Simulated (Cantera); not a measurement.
Feed: 1 mol SiC, 0.011 mol CO₂, 170 mol H₂.

Points: T (K) = 950, 1050, 1150, 1250, 1350, 1450, 1550, 1650, 1750, 1850, 1950, 2050, 2150; P (Pa) = 0.1, 1, 10, 100, 1000, 10000, 100000, 1e+06.

Cantera's Mixture.equilibrate('TP', solver="vcs", rtol=1e-11, max_steps=5000) on the NASA tables stopped like this:

```
ERROR: FAILURE its = 5001!

*******************************************************************************
CanteraError thrown by MultiPhase::equilibrate:
VCS solver failed. Return code: -1
*******************************************************************************
```

Task: What got this run through?

Result: Several could match; the one computed here: The failure is numerical, not chemical. The same input converged with solver="gibbs", rtol=1e-10, max_steps=50000, and the result passed a check of the equilibrium conditions:
```
    950        0.1  SiC(b) + SiO2(hqz)
   1050        0.1  SiC(b)
   1150        0.1  SiC(b)
   1250        0.1  SiC(b)
   1350        0.1  SiC(b)
   1450        0.1  SiC(b)
   1550        0.1  C(gr) + SiC(b)
   1650        0.1  C(gr) + SiC(b)
   1750        0.1  C(gr)
   1850        0.1  C(gr)
   1950        0.1  C(gr)
   2050        0.1  C(gr)
   2150        0.1  gas only
    950          1  SiC(b) + SiO2(hqz)
   1050          1  SiC(b)
   1150          1  SiC(b)
   1250          1  SiC(b)
   1350          1  SiC(b)
   1450          1  SiC(b)
   1550          1  SiC(b)
   1650          1  C(gr) + SiC(b)
   1750          1  C(gr) + SiC(b)
   1850          1  C(gr)
   1950          1  C(gr)
   2050          1  C(gr)
   2150          1  C(gr)
    950         10  SiC(b) + SiO2(hqz)
   1050         10  SiC(b) + SiO2(hqz)
   1150         10  SiC(b)
   1250         10  SiC(b)
   1350         10  SiC(b)
   1450         10  SiC(b)
   1550         10  SiC(b)
   1650         10  SiC(b)
   1750         10  C(gr) + SiC(b)
   1850         10  C(gr) + SiC(b)
   1950         10  C(gr)
   2050         10  C(gr)
   2150         10  C(gr)
    950        100  SiC(b) + SiO2(hqz)
   1050        100  SiC(b) + SiO2(hqz)
   1150        100  SiC(b) + SiO2(hqz)
   1250        100  SiC(b)
   1350        100  SiC(b)
   1450        100  SiC(b)
   1550        100  SiC(b)
   1650        100  SiC(b)
   1750        100  SiC(b)
   1850        100  SiC(b)
   1950        100  SiC(b)
   2050        100  C(gr)
   2150        100  C(gr)
    950       1000  SiC(b) + SiO2(hqz)
   1050       1000  SiC(b) + SiO2(hqz)
   1150       1000  SiC(b) + SiO2(hqz)
   1250       1000  SiC(b)
   1350       1000  SiC(b)
   1450       1000  SiC(b)
   1550       1000  SiC(b)
   1650       1000  SiC(b)
   1750       1000  SiC(b)
   1850       1000  SiC(b)
   1950       1000  SiC(b)
   2050       1000  SiC(b)
   2150       1000  SiC(b)
    950      1e+04  SiC(b) + SiO2(hqz)
   1050      1e+04  SiC(b) + SiO2(hqz)
   1150      1e+04  SiC(b) + SiO2(hqz)
   1250      1e+04  SiC(b) + SiO2(hqz)
   1350      1e+04  SiC(b)
   1450      1e+04  SiC(b)
   1550      1e+04  SiC(b)
   1650      1e+04  SiC(b)
   1750      1e+04  SiC(b)
   1850      1e+04  SiC(b)
   1950      1e+04  SiC(b)
   2050      1e+04  SiC(b)
   2150      1e+04  SiC(b)
    950      1e+05  SiC(b) + SiO2(hqz)
   1050      1e+05  SiC(b) + SiO2(hqz)
   1150      1e+05  SiC(b) + SiO2(hqz)
   1250      1e+05  SiC(b) + SiO2(hqz)
   1350      1e+05  SiC(b) + SiO2(hqz)
   1450      1e+05  SiC(b)
   1550      1e+05  SiC(b)
   1650      1e+05  SiC(b)
   1750      1e+05  SiC(b)
   1850      1e+05  SiC(b)
   1950      1e+05  SiC(b)
   2050      1e+05  SiC(b)
   2150      1e+05  SiC(b)
    950      1e+06  Si(cr) + SiC(b) + SiO2(hqz)
   1050      1e+06  Si(cr) + SiC(b) + SiO2(hqz)
   1150      1e+06  Si(cr) + SiC(b) + SiO2(hqz)
   1250      1e+06  Si(cr) + SiC(b) + SiO2(hqz)
   1350      1e+06  Si(cr) + SiC(b) + SiO2(hqz)
   1450      1e+06  Si(cr) + SiC(b) + SiO2(hqz)
   1550      1e+06  SiC(b)
   1650      1e+06  SiC(b)
   1750      1e+06  SiC(b)
   1850      1e+06  SiC(b)
   1950      1e+06  SiC(b)
   2050      1e+06  SiC(b)
   2150      1e+06  SiC(b)
```

The gas is ideal and each condensed phase is pure. Mutual solubility and eutectic melting of coexisting phases are not modelled. The tables hold silica as quartz up to 1696 K and as liquid above; real silica turns to tridymite and cristobalite and melts near 1996 K.
